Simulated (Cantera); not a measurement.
A closed system holds: 1 mol Ti(OiPr)4, 19 mol NH3, 50 mol N2, at 850 °C and 1330 Pa.

These are equilibrium values from Cantera (NASA tables, ideal gas, pure condensed phases), not measurements of a reactor. Candidate condensed phases: C, C6H6, C7H8, C8H18, H2O, Ti, TiC, TiN, TiO, TiO2, Ti2O3, Ti3O5, Ti4O7; 139 gas species. The feed counts by its element totals alone. TiN: taken at fixed stoichiometry. The numbers say what is thermodynamically allowed, not how fast it happens.

### Question
What is the equilibrium state?

### Answer
```
Property                                Result
-----------------------------------  ---------
x(N2)                                    0.559
x(H2)                                    0.403
x(CO)                                   0.0379
x(CH4)                                 6.34e-5
x(HCN)                                 1.42e-5
x(H2O)                                 1.34e-5
x(CO2)                                 1.15e-6
n(C(graphite))                        7.99 mol
n(TiN(s))                             1.00 mol
gas amount                           105.5 mol
log10 activity of Ti2O3(s) (absent)      -2.48
log10 activity of Ti3O5(s) (absent)      -3.54
log10 activity of Ti4O7(s) (absent)      -4.80
```
